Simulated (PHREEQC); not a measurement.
Part of a PHREEQC output (ion-association model, phreeqc.dat) (species under 1e-09 mol/kgw left out):

```
Initial solution 1.

-----------------------------Solution composition------------------------------

	Elements           Molality       Moles

	K                 1.700e-02   1.700e-02
	P                 1.700e-02   1.700e-02
	S(6)              3.900e-01   3.900e-01

----------------------------Description of solution----------------------------

                                       pH  =   0.541      Charge balance
                                       pe  =   4.000
    Specific Conductance (µS/cm,  86°C)  = 295596
                        Density (g/cm³)  =   0.99074
                               Volume (L)  =   1.05029
                        Activity of water  =   0.986
                 Ionic strength (mol/kgw)  =   4.112e-01
                       Mass of water (kg)  =   1.000e+00
                 Total alkalinity (eq/kg)  =  -7.800e-01
                       Temperature (°C)  =  86.00
                  Electrical balance (eq)  =  -5.142e-15
 Percent error, 100*(Cat-|An|)/(Cat+|An|)  =  -0.00
                               Iterations  =  12
                                  Total H  = 1.118264e+02
                                  Total O  = 5.713422e+01

----------------------------Distribution of species----------------------------

                                               Log       Log       Log    mole V
   Species          Molality    Activity  Molality  Activity     Gamma  cm³/mol

   H+              3.843e-01   2.878e-01    -0.415    -0.541    -0.126      0.00
   H2O             5.551e+01   9.863e-01     1.744    -0.006     0.000     18.61
K             1.700e-02
   K+              1.650e-02   1.029e-02    -1.783    -1.987    -0.205     10.63
   KSO4-           5.049e-04   3.407e-04    -3.297    -3.468    -0.171     34.74
P             1.700e-02
   H3PO4           1.665e-02   1.830e-02    -1.779    -1.737     0.041     49.17
   H2PO4-          3.500e-04   2.362e-04    -3.456    -3.627    -0.171     32.94
S(6)          3.900e-01
   HSO4-           3.791e-01   2.654e-01    -0.421    -0.576    -0.155     42.12
   SO4-2           1.041e-02   1.947e-03    -1.983    -2.711    -0.728     18.61
   KSO4-           5.049e-04   3.407e-04    -3.297    -3.468    -0.171     34.74

------------------------------Saturation indices-------------------------------

  Phase               SI** log IAP   log K(359 K,   1 atm)

  H2(g)            -9.33    -12.45   -3.12  H2
  H2O(g)           -0.24     -0.01    0.23  H2O
  O2(g)           -48.04    -51.15   -3.11  O2

**For a gas, SI = log10(fugacity). Fugacity = pressure * phi / 1 atm.
  For ideal gases, phi = 1.
```

Q: What share of the P does its main species hold, and what mean charge does dissolved P carry?

A: H3PO4 holds 98 % of the P; over all its species the charge per P is -0.02.

No solid was allowed to form. Species that the database lacks are ignored. At this temperature some constants are extrapolated from 25 °C, and those without enthalpy data are left unchanged. Rows of some solids may be left out of the saturation table. The pe isn't typed and stays at its default of 4, so the indices of metals, sulfur and redox gases mean little. Solids whose constants lack an enthalpy keep their 25 °C log K in the table.
